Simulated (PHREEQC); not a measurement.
Part of a PHREEQC output (ion-association model, wateq4f.dat) (species under 1e-09 mol/kgw left out):

```
Initial solution 1.

-----------------------------Solution composition------------------------------

	Elements           Molality       Moles

	N(5)              4.200e-02   4.200e-02
	Na                5.420e-02   5.420e-02
	S(6)              6.100e-03   6.100e-03

----------------------------Description of solution----------------------------

                                       pH  =   7.035      Charge balance
                                       pe  =   4.000
                        Activity of water  =   0.998
                 Ionic strength (mol/kgw)  =   5.902e-02
                       Mass of water (kg)  =   1.000e+00
                 Total alkalinity (eq/kg)  =   2.119e-18
                       Temperature (°C)  =  25.00
                  Electrical balance (eq)  =  -2.301e-14
 Percent error, 100*(Cat-|An|)/(Cat+|An|)  =  -0.00
                               Iterations  =   4
                                  Total H  = 1.110124e+02
                                  Total O  = 5.565662e+01

----------------------------Distribution of species----------------------------

                                               Log       Log       Log    mole V
   Species          Molality    Activity  Molality  Activity     Gamma  cm³/mol

   OH-             1.354e-07   1.084e-07    -6.868    -6.965    -0.097     (0)
   H+              1.089e-07   9.222e-08    -6.963    -7.035    -0.072      0.00
   H2O             5.551e+01   9.983e-01     1.744    -0.001     0.000     18.07
N(5)          4.200e-02
   NO3-            4.200e-02   3.336e-02    -1.377    -1.477    -0.100     (0)
Na            5.420e-02
   Na+             5.356e-02   4.359e-02    -1.271    -1.361    -0.089     (0)
   NaSO4-          6.404e-04   5.247e-04    -3.194    -3.280    -0.087     (0)
S(6)          6.100e-03
   SO4-2           5.460e-03   2.402e-03    -2.263    -2.619    -0.357     (0)
   NaSO4-          6.404e-04   5.247e-04    -3.194    -3.280    -0.087     (0)
   HSO4-           2.656e-08   2.153e-08    -7.576    -7.667    -0.091     (0)

------------------------------Saturation indices-------------------------------

  Phase               SI** log IAP   log K(298 K,   1 atm)

  H2(g)           -22.07    -25.22   -3.15  H2
  H2O(g)           -1.51     -0.00    1.51  H2O
  Mirabilite       -4.23     -5.35   -1.11  Na2SO4:10H2O
  O2(g)           -39.05    -41.94   -2.89  O2
  Thenardite       -5.16     -5.34   -0.18  Na2SO4

**For a gas, SI = log10(fugacity). Fugacity = pressure * phi / 1 atm.
  For ideal gases, phi = 1.
```

Task: What share of the Na does its main species hold, and what mean charge does dissolved Na carry?

Result: Na+ holds 99 % of the Na; over all its species the charge per Na is 0.98.

No solid was allowed to form. Species that the database lacks are ignored. Rows of some solids may be left out of the saturation table. The pe isn't typed and stays at its default of 4, so the indices of metals, sulfur and redox gases mean little.
